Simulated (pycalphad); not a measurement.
**Invariant reactions of Cr-Zn**

All values are pycalphad results on the COST 507 light-alloy database (1999) (1 atm), not direct measurements. No gas phase is included, though pure Zn would boil below 1177 °C. The data set is of 1999 and partly superseded. Diffusion is slow at the low end, where real alloys seldom reach equilibrium.

| type | reaction on cooling | T (°C) | Zn in phase 1 (at.%) | Zn in phase 2 (at.%) | Zn in phase 3 (at.%) |
|---|---|---|---|---|---|
| eutectic | liquid → CRZN17 + hcp (Zn) | 419.4 | 94.4 | 99.98 | >99.99 |

Phases 1 to 3 are ordered by rising Zn content. The map covers 77 °C to 1177 °C; reactions that its mapper missed or could not classify are not listed.

Database names, with the compositions (at.%) that they take in these runs: CRZN17: Zn 94 Cr 6.
